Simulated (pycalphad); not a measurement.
An equivalent pycalphad script:

```python
from pycalphad import Database, equilibrium, calculate, variables as v
import numpy as np
db = Database('COST507.tdb')
comps = ['CU', 'SI', 'VA']
phases = ['BCC_A2', 'CU19SI6_ETA', 'CU33SI7_DELTA', 'CU4SI_EPSILON', 'CU56SI11_GAMMA', 'DIAMOND_A4', 'FCC_A1', 'HCP_A3', 'LIQUID']
from pycalphad.mapping import BinaryStrategy
m = BinaryStrategy(db, comps, phases, {v.X('SI'): (0, 1, 0.02), v.T: (500, 2350, 10), v.P: 101325, v.N: 1})
m.do_map()
```

All values are pycalphad results on the COST 507 light-alloy database (1999) (1 atm), not direct measurements. These are 1990s assessments: newer ones move some temperatures and phases. Kinetics are ignored, which matters at the lower temperatures.

Three-phase equilibria found:

```json
[
 {"type": "peritectic", "reaction on cooling": "fcc + liquid → bcc", "T (K)": "1125.4", "Si in phase 1 (at.%)": "11.2", "Si in phase 2 (at.%)": "14.6", "Si in phase 3 (at.%)": "15.4"},
 {"type": "peritectoid", "reaction on cooling": "fcc + bcc → hcp", "T (K)": "1115.9", "Si in phase 1 (at.%)": "11.3", "Si in phase 2 (at.%)": "11.8", "Si in phase 3 (at.%)": "14.7"},
 {"type": "peritectic", "reaction on cooling": "bcc + liquid → CU33SI7_DELTA", "T (K)": "1092.7", "Si in phase 1 (at.%)": "16.9", "Si in phase 2 (at.%)": "17.5", "Si in phase 3 (at.%)": "18.6"},
 {"type": "eutectic", "reaction on cooling": "liquid → CU33SI7_DELTA + CU19SI6_ETA", "T (K)": "1089.2", "Si in phase 1 (at.%)": "17.5", "Si in phase 2 (at.%)": "19.1", "Si in phase 3 (at.%)": "24.0"},
 {"type": "peritectoid", "reaction on cooling": "CU33SI7_DELTA + CU19SI6_ETA → CU4SI_EPSILON", "T (K)": "1077.9", "Si in phase 1 (at.%)": "17.5", "Si in phase 2 (at.%)": "20.0", "Si in phase 3 (at.%)": "24.0"},
 {"type": "eutectic", "reaction on cooling": "liquid → CU19SI6_ETA + diamond (Si)", "T (K)": "1073.7", "Si in phase 1 (at.%)": "24.0", "Si in phase 2 (at.%)": "30.6", "Si in phase 3 (at.%)": "100"},
 {"type": "eutectoid", "reaction on cooling": "bcc → hcp + CU33SI7_DELTA", "T (K)": "1058.6", "Si in phase 1 (at.%)": "12.5", "Si in phase 2 (at.%)": "15.4", "Si in phase 3 (at.%)": "17.5"},
 {"type": "eutectoid", "reaction on cooling": "CU33SI7_DELTA → CU56SI11_GAMMA + CU4SI_EPSILON", "T (K)": "955.6", "Si in phase 1 (at.%)": "16.4", "Si in phase 2 (at.%)": "17.5", "Si in phase 3 (at.%)": "20.0"},
 {"type": "eutectoid", "reaction on cooling": "hcp → fcc + CU56SI11_GAMMA", "T (K)": "825.6", "Si in phase 1 (at.%)": "9.3", "Si in phase 2 (at.%)": "10.6", "Si in phase 3 (at.%)": "16.4"},
 {"type": "eutectoid", "reaction on cooling": "CU4SI_EPSILON → CU56SI11_GAMMA + CU19SI6_ETA", "T (K)": "696.5", "Si in phase 1 (at.%)": "16.4", "Si in phase 2 (at.%)": "20.0", "Si in phase 3 (at.%)": "24.0"}
]
```

Phases 1 to 3 are ordered by rising Si content. The map covers 500 K to 2350 K; reactions that its mapper missed or could not classify are not listed.

Database names, with the compositions (at.%) that they take in these runs: CU19SI6_ETA: Cu 76 Si 24; CU33SI7_DELTA: Cu 82 Si 18; CU4SI_EPSILON: Cu 80 Si 20; CU56SI11_GAMMA: Cu 84 Si 16. The hcp model here describes the intermediate κ phase of Cu-Si.
